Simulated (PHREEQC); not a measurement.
Part of a PHREEQC output (ion-association model, wateq4f.dat) (species under 1e-09 mol/kgw left out):

```
Initial solution 1.

-----------------------------Solution composition------------------------------

	Elements           Molality       Moles

	Cu(2)             3.000e-03   3.000e-03
	N(5)              4.700e-02   4.700e-02
	Na                8.400e-05   8.400e-05
	S(6)              3.042e-03   3.042e-03

----------------------------Description of solution----------------------------

                                       pH  =   1.417      Charge balance
                                       pe  =   4.000
                        Activity of water  =   0.998
                 Ionic strength (mol/kgw)  =   5.472e-02
                       Mass of water (kg)  =   1.000e+00
                 Total alkalinity (eq/kg)  =  -4.700e-02
                       Temperature (°C)  =  25.00
                  Electrical balance (eq)  =  -1.518e-18
 Percent error, 100*(Cat-|An|)/(Cat+|An|)  =  -0.00
                               Iterations  =   9
                                  Total H  = 1.110594e+02
                                  Total O  = 5.565938e+01

----------------------------Distribution of species----------------------------

                                               Log       Log       Log    mole V
   Species          Molality    Activity  Molality  Activity     Gamma  cm³/mol

   H+              4.503e-02   3.828e-02    -1.346    -1.417    -0.071      0.00
   H2O             5.551e+01   9.983e-01     1.744    -0.001     0.000     18.07
Cu(2)         3.000e-03
   Cu+2            2.882e-03   1.359e-03    -2.540    -2.867    -0.327     (0)
   CuSO4           1.180e-04   1.195e-04    -3.928    -3.923     0.005     (0)
N(5)          4.700e-02
   NO3-            4.700e-02   3.760e-02    -1.328    -1.425    -0.097     (0)
Na            8.400e-05
   Na+             8.382e-05   6.858e-05    -4.077    -4.164    -0.087     (0)
   NaSO4-          1.798e-07   1.480e-07    -6.745    -6.830    -0.084     (0)
S(6)          3.042e-03
   HSO4-           1.966e-03   1.603e-03    -2.706    -2.795    -0.089     (0)
   SO4-2           9.576e-04   4.307e-04    -3.019    -3.366    -0.347     (0)
   CuSO4           1.180e-04   1.195e-04    -3.928    -3.923     0.005     (0)
   NaSO4-          1.798e-07   1.480e-07    -6.745    -6.830    -0.084     (0)

------------------------------Saturation indices-------------------------------

  Phase               SI** log IAP   log K(298 K,   1 atm)

  Antlerite       -14.59     -6.30    8.29  Cu3(OH)4SO4
  Brochantite     -21.68     -6.34   15.34  Cu4(OH)6SO4
  Chalcanthite     -3.60     -6.24   -2.64  CuSO4:5H2O
  Cu(OH)2          -8.67     -0.03    8.64  Cu(OH)2
  Cu2(OH)3NO3     -12.15     -2.91    9.24  Cu2(OH)3NO3
  CuOCuSO4        -17.80     -6.27   11.53  CuO:CuSO4
  CuSO4            -9.24     -6.23    3.01  CuSO4
  H2(g)           -10.83    -13.98   -3.15  H2
  H2O(g)           -1.51     -0.00    1.51  H2O
  Langite         -23.13     -6.34   16.79  Cu4(OH)6SO4:H2O
  Mirabilite      -10.59    -11.70   -1.11  Na2SO4:10H2O
  O2(g)           -61.52    -64.41   -2.89  O2
  Tenorite         -7.65     -0.03    7.62  CuO
  Thenardite      -11.51    -11.69   -0.18  Na2SO4

**For a gas, SI = log10(fugacity). Fugacity = pressure * phi / 1 atm.
  For ideal gases, phi = 1.
```

Problem. What share of the S does its main species hold, and what mean charge does dissolved S carry?

Solution. HSO4- holds 65 % of the S; over all its species the charge per S is -1.28.

This is a speciation only: nothing precipitates in the calculation. Rows of some solids may be left out of the saturation table. The pe isn't typed and stays at its default of 4, so the indices of metals, sulfur and redox gases mean little.
